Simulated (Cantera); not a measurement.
An adiabatic, constant-volume homogeneous reactor starts with 23.1 % C₂H₄, 21.4 % O₂, 55.5 % N₂, at 1800 K and 5.00 bar.

Computed with Cantera and GRI-Mech 3.0 (53 species, 325 reactions). GRI-Mech 3.0 was tuned for natural gas; its chemistry of ethylene as a main component is partial and can be far from experiment. Above 3000 K some thermodynamic fits are extrapolated.

Task: Predict: time of steepest temperature rise; temperature at 3.00 s; equilibrium temperature; x(C₂H₄) at 3.00 s; x(CH₂O) at 3.00 s; x(C₂H₂) at 3.00 s; x(NO) at 3.00 s; x(CH₄) at 3.00 s; x(OH) at 3.00 s.

Result: 
```json
{
 "time_of_steepest_temperature_rise": "1.92 µs",
 "temperature at 3.00 s": "3049 K",
 "equilibrium_temperature": "3049 K",
 "x(C₂H₄) at 3.00 s": "7.01e-7 (gas-phase equilibrium 6.95e-7)",
 "x(CH₂O) at 3.00 s": "4.25e-7 (gas-phase equilibrium 4.25e-7)",
 "x(C₂H₂) at 3.00 s": "0.00132 (gas-phase equilibrium 0.00131)",
 "x(NO) at 3.00 s": "1.28e-7 (gas-phase equilibrium 1.32e-7)",
 "x(CH₄) at 3.00 s": "1.90e-5 (gas-phase equilibrium 1.93e-5)",
 "x(OH) at 3.00 s": "1.10e-6 (gas-phase equilibrium 1.12e-6)"
}
```
